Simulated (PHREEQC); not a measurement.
Part of a PHREEQC output (ion-association model, wateq4f.dat) (species under 1e-09 mol/kgw left out):

```
Initial solution 1.

-----------------------------Solution composition------------------------------

	Elements           Molality       Moles

	As(5)             7.800e-03   7.800e-03
	Ca                2.100e-03   2.100e-03
	Cl                4.200e-03   4.200e-03

----------------------------Description of solution----------------------------

                                       pH  =   2.387      Charge balance
                                       pe  =   4.000
                        Activity of water  =   1.000
                 Ionic strength (mol/kgw)  =   1.080e-02
                       Mass of water (kg)  =   1.000e+00
                 Total alkalinity (eq/kg)  =  -7.800e-03
                       Temperature (°C)  =  25.00
                  Electrical balance (eq)  =   3.979e-12
 Percent error, 100*(Cat-|An|)/(Cat+|An|)  =   0.00
                               Iterations  =   9
                                  Total H  = 1.110358e+02
                                  Total O  = 5.553742e+01

----------------------------Distribution of species----------------------------

                                               Log       Log       Log    mole V
   Species          Molality    Activity  Molality  Activity     Gamma  cm³/mol

   H+              4.500e-03   4.099e-03    -2.347    -2.387    -0.041      0.00
   H2O             5.551e+01   9.997e-01     1.744    -0.000     0.000     18.07
As(5)         7.800e-03
   H2AsO4-         4.500e-03   4.044e-03    -2.347    -2.393    -0.046     (0)
   H3AsO4          3.300e-03   3.308e-03    -2.482    -2.480     0.001     (0)
   HAsO4-2         1.046e-07   6.826e-08    -6.980    -7.166    -0.185     (0)
Ca            2.100e-03
   Ca+2            2.100e-03   1.390e-03    -2.678    -2.857    -0.179     (0)
Cl            4.200e-03
   Cl-             4.200e-03   3.768e-03    -2.377    -2.424    -0.047     (0)

------------------------------Saturation indices-------------------------------

  Phase               SI** log IAP   log K(298 K,   1 atm)

  As2O5(cr)       -13.19     -4.96    8.23  As2O5
  Ca3(AsO4)2:4w   -22.52    -41.43  -18.91  Ca3(AsO4)2:4H2O
  H2(g)           -12.77    -15.92   -3.15  H2
  H2O(g)           -1.51     -0.00    1.51  H2O
  O2(g)           -57.64    -60.53   -2.89  O2
  Portlandite     -20.88      1.92   22.80  Ca(OH)2

**For a gas, SI = log10(fugacity). Fugacity = pressure * phi / 1 atm.
  For ideal gases, phi = 1.
```

### Question
What share of the As does its main species hold, and what mean charge does dissolved As carry?

### Answer
H2AsO4- holds 58 % of the As; over all its species the charge per As is -0.58.

No solid was allowed to form. The database has no arsenate complexes of Ca. Rows of some solids may be left out of the saturation table. The pe isn't typed and stays at its default of 4, so the indices of metals, sulfur and redox gases mean little.
